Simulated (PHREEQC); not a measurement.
**Acid mine or pickling water: an equilibrium model**

Synthetic water in mg/L, 25 °C, pH 1.92, pe 9: Na 764; K 11.3; Ca 588; Mg 13.1; Cl 384; S(6) as SO4 5420; Fe(3) 2.77; Cd 3.82; Al 388; Zn 13.8; Li 9.

Na is adjusted to close the charge balance.
Valence states are taken as typed.

Model: ion-association model, phreeqc.dat, run in PHREEQC.

Task: Give the saturation index SI = log(IAP/K) of Gibbsite (Al(OH)3), Hematite (Fe2O3), Fe(OH)3(a) (Fe(OH)3), Gypsum (CaSO4:2H2O), Halite (NaCl), Goethite (FeOOH), before anything precipitates. Which could form?

Result: Gibbsite -5.87; Hematite +2.56; Fe(OH)3(a) -5.61; Gypsum +0.04; Halite -5.46; Goethite +0.28. Supersaturated: Hematite, Gypsum, Goethite. (pH 1.92.)
